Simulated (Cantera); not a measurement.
Feed: 1 mol C, 0.068 mol CO2, 26 mol N2, held at 1723.15 K and 0.000580 bar.

These are equilibrium values from Cantera (NASA tables, ideal gas, pure condensed phases), not measurements of a reactor. Candidate condensed phases: C; 24 gas species. Kinetics and transport are ignored.

Base state: N2 0.995, CO 0.00520 (mole fractions); condensed: C(graphite).

What changes in the equilibrium state with this change: 0.12 mol H2S added?


| species | before | after |
|---|---|---|
| N2 | 0.995 | 0.986 |
| CO | 0.00520 | 0.00516 |
| H2 | 0 | 0.00416 |
| CS | 0 | 0.00393 |
| H | 0 | 0.000489 |
| HCN | 0 | 0.000266 |
| CS2 | 0 | 0.000206 |
| S | 0 | 0.000107 |
| S2 | 0 | 4.41e-5 |
| C(graphite), mol | 0.932 | 0.816 |
Further candidate phases: C6H6, C7H8, C8H18, H2O, H2SO4, S.

What changes in the equilibrium state with this change: CO2 from 0.068 to 0.14 mol?


| species | before | after |
|---|---|---|
| N2 | 0.995 | 0.989 |
| CO | 0.00520 | 0.0107 |
| C(graphite), mol | 0.932 | 0.860 |
